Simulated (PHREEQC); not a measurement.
Brine: speciation

Make-up at 20 °C: 0.17 mol/kgw Na2SO4, 0.0084 mol/kgw MgSO4 and 0.36 mol/kgw MgCl2. Closed to the air; pH follows from the charge balance.

Model: Pitzer model, pitzer.dat, run in PHREEQC.

Task: Give the saturation index SI = log(IAP/K) of Hexahydrite (MgSO4:6H2O), Brucite (Mg(OH)2), Halite (NaCl), Thenardite (Na2SO4), Mirabilite (Na2SO4:10H2O), before anything precipitates. Which could form?

Result: Hexahydrite -1.69; Brucite -5.24; Halite -2.56; Thenardite -3.06; Mirabilite -1.98. All of them are undersaturated.
